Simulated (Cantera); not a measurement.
Ignition delay

Mixture: 7.75 % C2H4, 19.4 % O2, 72.9 % N2, equivalence ratio 1.2, at 2030 Torr, adiabatic and at constant volume. Ignition delay is the time to a rise of 400 K.

Computed with Cantera and GRI-Mech 3.0 (53 species, 325 reactions). GRI-Mech 3.0 was tuned for natural gas; its chemistry of ethylene as a main component is partial and can be far from experiment.

```tsv
T0 (K)	delay (ms)
1275	0.109
1375	0.0282
1475	0.0140
1575	0.00865
1675	0.00597
1775	0.00439
```

```json
{
  "apparent activation energy between 1575 and 1775 K": "79 kJ/mol"
}
```
